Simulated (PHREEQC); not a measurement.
PHREEQC input (Pitzer model, pitzer.dat):

```
SOLUTION 1
  temp 20
  units mg/kgw
  pH 2.87
  Na 1820
  K 27.3
  Ca 35.2
  Mg 46
  Cl 1060
  S(6) 2960 as SO4
  Li 0.0973
  Ba 2.75
END
```

Output (species under 1e-12 mol/kgw left out):

```
Initial solution 1.

-----------------------------Solution composition------------------------------

	Elements           Molality       Moles

	Ba                2.002e-05   2.002e-05
	Ca                8.782e-04   8.782e-04
	Cl                2.990e-02   2.990e-02
	K                 6.982e-04   6.982e-04
	Li                1.402e-05   1.402e-05
	Mg                1.893e-03   1.893e-03
	Na                7.917e-02   7.917e-02
	S(6)              3.081e-02   3.081e-02

----------------------------Description of solution----------------------------

                                       pH  =   2.870
                                       pe  =   4.000
    Specific Conductance (µS/cm,  20°C)  = 8154
                        Density (g/cm³)  =   1.00325
                               Volume (L)  =   1.00270
                        Activity of water  =   0.998
                 Ionic strength (mol/kgw)  =   1.210e-01
                       Mass of water (kg)  =   1.000e+00
                 Total alkalinity (eq/kg)  =  -3.144e-03
                       Temperature (°C)  =  20.00
                  Electrical balance (eq)  =  -2.921e-03
 Percent error, 100*(Cat-|An|)/(Cat+|An|)  =  -1.65
                               Iterations  =   9
                         Gamma iterations  =   3
                      Osmotic coefficient  =   0.86459
                         Density of water  =   0.99820
                                  Total H  = 1.110156e+02
                                  Total O  = 5.562947e+01

----------------------------Distribution of species----------------------------

                                                    MacInnes  MacInnes
                                MacInnes       Log       Log       Log    mole V
   Species          Molality    Activity  Molality  Activity     Gamma  cm³/mol

   H+              1.827e-03   1.349e-03    -2.738    -2.870    -0.132      0.00
   OH-             6.816e-12   5.063e-12   -11.166   -11.296    -0.129     -3.91
   H2O             5.551e+01   9.977e-01     1.744    -0.001     0.000     18.05
Ba            2.002e-05
   Ba+2            2.002e-05   5.447e-06    -4.698    -5.264    -0.565    -12.25
Ca            8.782e-04
   Ca+2            8.782e-04   1.998e-04    -3.056    -3.699    -0.643    -17.48
Cl            2.990e-02
   Cl-             2.990e-02   2.257e-02    -1.524    -1.647    -0.122     18.19
K             6.982e-04
   K+              6.982e-04   5.184e-04    -3.156    -3.285    -0.129      9.09
Li            1.402e-05
   Li+             1.402e-05   1.082e-05    -4.853    -4.966    -0.112     -0.99
Mg            1.893e-03
   Mg+2            1.893e-03   5.112e-04    -2.723    -3.291    -0.568    -20.92
Na            7.917e-02
   Na+             7.917e-02   5.964e-02    -1.101    -1.224    -0.123     -1.32
S(6)          3.081e-02
   SO4-2           2.950e-02   8.953e-03    -1.530    -2.048    -0.518     15.34
   HSO4-           1.317e-03   1.002e-03    -2.881    -2.999    -0.118     40.18

------------------------------Saturation indices-------------------------------

  Phase               SI** log IAP   log K(293 K,   1 atm)

  Arcanite         -6.67     -8.62   -1.95  K2SO4
  Barite            2.58     -7.31   -9.89  BaSO4
  Bischofite      -11.25     -6.59    4.65  MgCl2:6H2O
  Brucite         -14.94    -25.88  -10.94  Mg(OH)2
  Carnallite      -15.92    -11.52    4.40  KMgCl3:6H2O
  Epsomite         -3.46     -5.35   -1.89  MgSO4:7H2O
  Glaserite       -11.30    -15.18   -3.88  NaK3(SO4)2
  Glauberite       -4.93    -10.24   -5.31  Na2Ca(SO4)2
  Goergeyite       -7.70    -37.36  -29.66  K2Ca5(SO4)6H2O
  Gypsum           -1.15     -5.75   -4.60  CaSO4:2H2O
  H2O(g)           -1.63     -0.00    1.63  H2O
  Halite           -4.44     -2.87    1.57  NaCl
  Hexahydrite      -3.79     -5.35   -1.55  MgSO4:6H2O
  Kainite         -10.08    -10.27   -0.19  KMgClSO4:3H2O
  Kieserite        -5.16     -5.34   -0.18  MgSO4:H2O
  Leonhardite      -4.46     -5.34   -0.89  MgSO4:4H2O
  Leonite          -9.98    -13.96   -3.98  K2Mg(SO4)2:4H2O
  MgCl2_2H2O      -21.57     -6.59   14.98  MgCl2:2H2O
  MgCl2_4H2O      -13.67     -6.59    7.08  MgCl2:4H2O
  Mirabilite       -3.04     -4.51   -1.46  Na2SO4:10H2O
  Misenite        -47.03    -57.84  -10.81  K8H6(SO4)7
  Pentahydrite     -4.06     -5.34   -1.28  MgSO4:5H2O
  Polyhalite      -11.71    -25.45  -13.74  K2MgCa2(SO4)4:2H2O
  Portlandite     -21.10    -26.29   -5.19  Ca(OH)2
  Schoenite        -9.64    -13.96   -4.33  K2Mg(SO4)2:6H2O
  Sylvite          -5.78     -4.93    0.84  KCl
  Syngenite        -8.03    -14.37   -6.33  K2Ca(SO4)2:H2O
  Thenardite       -4.22     -4.50   -0.28  Na2SO4

**For a gas, SI = log10(fugacity). Fugacity = pressure * phi / 1 atm.
  For ideal gases, phi = 1.
```

Precipitation was switched off in this run. Saturation is exceeded, for instance for Barite; the values hold only as long as no solid forms. Rows of some solids may be left out of the saturation table. The pe isn't typed and stays at its default of 4, so the indices of metals, sulfur and redox gases mean little.
